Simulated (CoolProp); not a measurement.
A simple Rankine cycle with CF3OCH3 (HFE-143m): condensing at 321.15 K, boiler at 2.51 MPa, turbine inlet 419 K, turbine efficiency 0.6, pump efficiency 0.7, no recuperator. Each further row changes one setting.

Model: reference Helmholtz-energy equation of state, Akasaka 2012, in CoolProp.

```csv
case,thermal efficiency (%),net work (kJ/kg),heat in (kJ/kg),turbine exit temperature (K),volume ratio over the turbine
as stated,5.0,12.5,253,393.3,2.46
condensing temperature 313.15 K,6.0,15.8,265,388.2,3.03
boiler pressure 1.76 MPa,3.1,8.06,262,405.3,1.67
turbine efficiency 0.5,4.0,10.1,253,395.4,2.48
```
